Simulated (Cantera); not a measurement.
A Cantera script and what it prints.

```python
import numpy as np
import cantera as ct

gas_names = """
    O2 H2O
""".split()
cond_names = """
    Cu(L) CuO2H2(s) Cu2O(s)
""".split()


def load(file, names, dense=False):
    # The tables refer to 1 bar. Condensed volumes are neglected.
    table = {s.name: s for s in ct.Species.list_from_file(file)}
    out = []
    for n in names:
        d = dict(table[n].input_data)
        d["thermo"] = dict(d["thermo"], **{"reference-pressure": 1e5})
        if dense:
            d["equation-of-state"] = {"model": "constant-volume", "density": "1e6 g/cm^3"}
        out.append(ct.Species.from_dict(d))
    return out


species = {s.name: s for s in load("nasa_gas.yaml", gas_names) + load("nasa_condensed.yaml", cond_names)}
T = 1400
g = {n: (s.thermo.h(T) - T * s.thermo.s(T)) / (ct.gas_constant * T * np.log(10)) for n, s in species.items()}
valid = cond_names  # the entries whose range holds T


def stable(la, lb):
    # potentials (over RT ln 10) of the two non-metals from log10 p(O2) and log10 p(H2O) in bar
    mu = {}
    mu["O"] = (g["O2"] + la) / 2
    mu["H"] = (g["H2O"] + lb - 1 * mu["O"]) / 2
    cost = {}
    for n in valid:
        c = species[n].composition
        cost[n] = (g[n] - sum(c.get(e, 0) * m for e, m in mu.items())) / c["Cu"]
    return min(cost, key=cost.get)


results = []
for lb in [0, -1.2, -2.5, -3.8, -5, -6.2, -7.5, -8.8, -10]:
    row = [stable(la, lb) for la in [-19, -18.1, -17.2, -16.3, -15.4, -14.5, -13.6, -12.7, -11.8, -10.9, -10, -9, -8.1, -7.2, -6.3, -5.4, -4.5, -3.6, -2.7, -1.8, -0.9, 0]]
    results.append(row)
    print(f"{lb:6.1f}  " + " ".join(f"{valid.index(n):x}" for n in row))
print("key: " + ", ".join(f"{i:x} {n}" for i, n in enumerate(valid)))
```

It prints:

```
   0.0  0 0 0 0 0 0 0 0 0 0 0 0 0 0 0 0 2 2 2 2 2 2
  -1.2  0 0 0 0 0 0 0 0 0 0 0 0 0 0 0 0 2 2 2 2 2 2
  -2.5  0 0 0 0 0 0 0 0 0 0 0 0 0 0 0 0 2 2 2 2 2 2
  -3.8  0 0 0 0 0 0 0 0 0 0 0 0 0 0 0 0 2 2 2 2 2 2
  -5.0  0 0 0 0 0 0 0 0 0 0 0 0 0 0 0 0 2 2 2 2 2 2
  -6.2  0 0 0 0 0 0 0 0 0 0 0 0 0 0 0 0 2 2 2 2 2 2
  -7.5  0 0 0 0 0 0 0 0 0 0 0 0 0 0 0 0 2 2 2 2 2 2
  -8.8  0 0 0 0 0 0 0 0 0 0 0 0 0 0 0 0 2 2 2 2 2 2
 -10.0  0 0 0 0 0 0 0 0 0 0 0 0 0 0 0 0 2 2 2 2 2 2
key: 0 Cu(L), 1 CuO2H2(s), 2 Cu2O(s)
```

Standard-state values (1 bar) from the NASA 1993 polynomials, evaluated with Cantera. Part of the grid cannot be reached: there another gas would pass 10 bar, or a non-metal would condense.
